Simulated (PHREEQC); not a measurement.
Predominance of As at 10 °C: total As 0.0008 mol/kgw, C(4) 0.00019, in an inert sodium salt; pH is set by adding NaOH or an inert acid, and the ionic strength runs from 0.0040 to 0.13 mol/kgw over the map. No CO2 enters from the air. The second axis is pe, inside the stability field of water, with full redox equilibrium; C(-4) is shut off. Only these solids could form: Arsenolite, As_native.  Each point names the form that holds most of the As.

Computed with PHREEQC (ion-association model, wateq4f.dat).

Problem. At pe = 15.5, how does the predominant form change with pH (grid from 1 to 5, step 1)?

Solution. H3AsO4 (aq) at pH 1 to 2; H2AsO4- at pH 3 to 5.

Problem. At pe = 2, how does the predominant form change with pH (grid from 1 to 13, step 1)?

Solution. As_native (solid) at pH 1; H3AsO3 (aq) at pH 2 to 6; H2AsO4- at pH 7; HAsO4-2 at pH 8 to 11; AsO4-3 at pH 12 to 13.

Phases and species missing from the database can't appear, and slow reactions may keep a real system off this map. Away from 25 °C the constants follow the database's enthalpies or fits; those with neither stay at their 25 °C values.
